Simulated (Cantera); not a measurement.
What does this Cantera script print?

```python
import numpy as np
import cantera as ct

gas_names = """
    C CF CF2 CF3 CF4 CH CHF3 CH2 CH2F2 CH3 CH3F CH4 C2 C2F2 C2F4 C2H C2HF C2H2,acetylene C2H2,vinylidene
    C2H3,vinyl C2H4 C2H5 C2H6 C3 C3H3,propargyl C3H4,allene C3H4,propyne C3H4,cyclo- C3H5,allyl
    C3H6,propylene C3H6,cyclo- C3H7,n-propyl C3H7,i-propyl C3H8 C4 C4H2 C4H4,1,3-cyclo- C4H6,butadiene
    C4H6,2-butyne C4H6,cyclo- C4H8,1-butene C4H8,cis2-buten C4H8,tr2-butene C4H8,isobutene C4H8,cyclo-
    C4H9,n-butyl C4H9,i-butyl C4H9,s-butyl C4H9,t-butyl C4H10,isobutane C4H10,n-butane C5 C5H6,1,3cyclo-
    C5H8,cyclo- C5H10,1-pentene C5H10,cyclo- C5H11,pentyl C5H11,t-pentyl C5H12,n-pentane C5H12,i-pentane
    CH3C(CH3)2CH3 C6H2 C6H5,phenyl C6H6 C6H10,cyclo- C6H12,1-hexene C6H12,cyclo- C6H13,n-hexyl
    C7H7,benzyl C7H8 C7H14,1-heptene C7H15,n-heptyl C7H16,n-heptane C8H8,styrene C8H10,ethylbenz
    C8H16,1-octene C8H17,n-octyl C8H18,isooctane C8H18,n-octane C9H19,n-nonyl C10H8,naphthale
    C10H21,n-decyl C12H9,o-bipheny C12H10,bipheny F F2 H HF H2 H2F2 H3F3 H4F4 H5F5 H6F6 H7F7
""".split()
cond_names = """
    C(gr) C6H6(L) C7H8(L) C8H18(L),n-octa
""".split()


def load(file, names, dense=False):
    # The tables refer to 1 bar. Condensed volumes are neglected.
    table = {s.name: s for s in ct.Species.list_from_file(file)}
    out = []
    for n in names:
        d = dict(table[n].input_data)
        d["thermo"] = dict(d["thermo"], **{"reference-pressure": 1e5})
        if dense:
            d["equation-of-state"] = {"model": "constant-volume", "density": "1e6 g/cm^3"}
        out.append(ct.Species.from_dict(d))
    return out


gas = ct.Solution(thermo="ideal-gas", species=load("nasa_gas.yaml", gas_names))
cond = {s.name: ct.Solution(thermo="fixed-stoichiometry", species=[s], name=s.name)
        for s in load("nasa_condensed.yaml", cond_names, dense=True)}
atoms = {
    'CHF3': {'C': 1, 'H': 1, 'F': 3},
    'F2': {'F': 2},
}
top_T = {'C(gr)': 4500}  # K; cautious upper limits of use, not melting points


def equilibrate(T, P, feed):
    n = {}
    for name, mol in feed.items():
        for a, k in atoms[name].items():
            n[a] = n.get(a, 0.0) + k * mol
    gas.TPX = T, P, n
    mass = sum(n.values()) * gas.mean_molecular_weight
    gas.equilibrate("TP")
    valid = [c for c in cond.values() if c.min_temp <= T <= top_T.get(c.name, c.max_temp)]
    mix = ct.Mixture([(gas, mass / gas.mean_molecular_weight)] + [(c, 0.0) for c in valid])
    mix.T, mix.P = T, P
    mix.equilibrate("TP", solver="vcs", rtol=1e-11, max_steps=5000)
    return mix


results = []
feed = {'CHF3': 1, 'F2': 0.085}  # mol
T = 675  # K
P = 67000  # Pa
mix = equilibrate(T, P, feed)
results.append((T, P, feed, dict(zip(mix.species_names, mix.species_moles))))
print(gas.report(threshold=0.0001))
for i in range(1, mix.n_phases):
    print(f"{mix.phase(i).name:16s} {mix.phase_moles(i):12.5e} mol")
```

Result:

```
       temperature   675 K
          pressure   67000 Pa
           density   0.52437 kg/m^3
  mean mol. weight   43.924 kg/kmol
   phase of matter   gas

                          1 kg             1 kmol
                     ---------------   ---------------
          enthalpy       -1.1096e+07       -4.8739e+08  J
   internal energy       -1.1224e+07         -4.93e+08  J
           entropy            5708.4        2.5074e+05  J/K
    Gibbs function       -1.4949e+07       -6.5664e+08  J
 heat capacity c_p            1156.1             50783  J/K
 heat capacity c_v            966.85             42468  J/K

                      mass frac. Y      mole frac. X     chem. pot. / RT
                     ---------------   ---------------   ---------------
               CF4            0.7047           0.35172           -201.39
                HF           0.29525           0.64822           -71.206
     [  +93 minor]        5.6248e-05        6.1585e-05

C(gr)             4.57500e-01 mol
```

Method: chemical equilibrium by Gibbs-energy minimisation in Cantera with the NASA 1993 tables (ideal gas, pure condensed phases). Condensed phases not in the tables: fluorocarbon polymer. Gases not in the tables: C2F6 and larger saturated fluorocarbons.
